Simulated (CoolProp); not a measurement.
The fluid at 283.06 K and 6.15 MPa flows at 9.7 m/s in a round tube of 2 mm bore and 15 µm roughness, fully developed (64/Re and Nu = 3.66 if laminar; Colebrook and Gnielinski if turbulent). The same conditions are run with several fluids, on thermodynamics alone (safety and materials aside).

Model: reference Helmholtz-energy equation of state of each fluid (n-heptane: Span 2003; CHF3 (R23): Penoncello 2003; C2F6 (R116): Lemmon 2006; R13: Platzer 1990; R1234ze(E): Thol 2016), in CoolProp. The equations of Platzer and Polt are older, rougher fits.

```tsv
fluid	Reynolds number	Darcy friction factor	pressure drop (Pa/m)	heat-transfer coefficient (W/(m² K))	mass flow (kg/h)
n-heptane	27400	0.0369	(withheld)	17800	76.5
CHF3 (R23)	(withheld)	0.0348	834000	49900	112
C2F6 (R116)	191000	0.0349	(withheld)	31500	(withheld)
R13	219000	0.0348	924000	34600	124
R1234ze(E)	95700	0.0352	1020000	30200	135
```

Task: Complete the blanks.

Result: 
- n-heptane, pressure drop (Pa/m): 606000
- CHF3 (R23), Reynolds number: 220000
- C2F6 (R116), pressure drop (Pa/m): 965000
- C2F6 (R116), mass flow (kg/h): 129

Transport values come from each fluid's own correlations; those of C2F6 (R116), R13, R1234ze(E) are estimates that may be off by 10 % or more.
